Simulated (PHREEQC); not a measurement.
PHREEQC input (ion-association model, wateq4f.dat):

```
SOLUTION_MASTER_SPECIES
  Tma  Tma+  0  Tma  74.145  # tetramethylammonium, taken as a free cation
SOLUTION_SPECIES
  Tma+ = Tma+
    -log_k 0
    -gamma 4.0 0
SOLUTION 1
  temp 25
  units mmol/kgw
  pH 7 charge
  F 19.51
  Tma 0.21
  Si 0.05
END
```

Output (species under 1e-10 mol/kgw left out):

```
Initial solution 1.

-----------------------------Solution composition------------------------------

	Elements           Molality       Moles

	F                 1.951e-02   1.951e-02
	Si                5.000e-05   5.000e-05
	Tma               2.100e-04   2.100e-04

----------------------------Description of solution----------------------------

                                       pH  =   2.501      Charge balance
                                       pe  =   4.000
                        Activity of water  =   1.000
                 Ionic strength (mol/kgw)  =   3.606e-03
                       Mass of water (kg)  =   1.000e+00
                 Total alkalinity (eq/kg)  =  -1.930e-02
                       Temperature (°C)  =  25.00
                  Electrical balance (eq)  =  -8.141e-14
 Percent error, 100*(Cat-|An|)/(Cat+|An|)  =  -0.00
                               Iterations  =  11
                                  Total H  = 1.110315e+02
                                  Total O  = 5.550622e+01

----------------------------Distribution of species----------------------------

                                               Log       Log       Log    mole V
   Species          Molality    Activity  Molality  Activity     Gamma  cm³/mol

   H+              3.346e-03   3.152e-03    -2.475    -2.501    -0.026      0.00
   H2O             5.551e+01   9.996e-01     1.744    -0.000     0.000     18.07
F             1.951e-02
   HF              1.448e-02   1.449e-02    -1.839    -1.839     0.000     (0)
   F-              3.274e-03   3.065e-03    -2.485    -2.514    -0.029     (0)
   H2F2            5.467e-04   5.472e-04    -3.262    -3.262     0.000     (0)
   HF2-            1.821e-04   1.704e-04    -3.740    -3.768    -0.029     (0)
   SiF6-2          5.000e-05   3.868e-05    -4.301    -4.413    -0.112     (0)
Si            5.000e-05
   SiF6-2          5.000e-05   3.868e-05    -4.301    -4.413    -0.112     (0)
   H4SiO4          3.113e-10   3.116e-10    -9.507    -9.506     0.000     (0)
Tma           2.100e-04
   Tma+            2.100e-04   1.967e-04    -3.678    -3.706    -0.028     (0)

------------------------------Saturation indices-------------------------------

  Phase               SI** log IAP   log K(298 K,   1 atm)

  Chalcedony       -5.95     -9.51   -3.55  SiO2
  Cristobalite     -5.92     -9.51   -3.59  SiO2
  H2(g)           -13.00    -16.15   -3.15  H2
  H2O(g)           -1.51     -0.00    1.51  H2O
  O2(g)           -57.18    -60.07   -2.89  O2
  Quartz           -5.53     -9.51   -3.98  SiO2
  Silicagel        -6.49     -9.51   -3.02  SiO2
  SiO2(a)          -6.79     -9.51   -2.71  SiO2

**For a gas, SI = log10(fugacity). Fugacity = pressure * phi / 1 atm.
  For ideal gases, phi = 1.
```

No solid was allowed to form. (CH3)4N+ isn't in the database: it is added as a free cation with an ion size of 4 Å. wateq4f.dat counts part of the HF as a dimer, H2F2, which phreeqc.dat doesn't know; its constant is uncertain. SiF6-2 is the database's only silicon fluoride. Rows of some solids may be left out of the saturation table. The pe isn't typed and stays at its default of 4, so the indices of metals, sulfur and redox gases mean little.
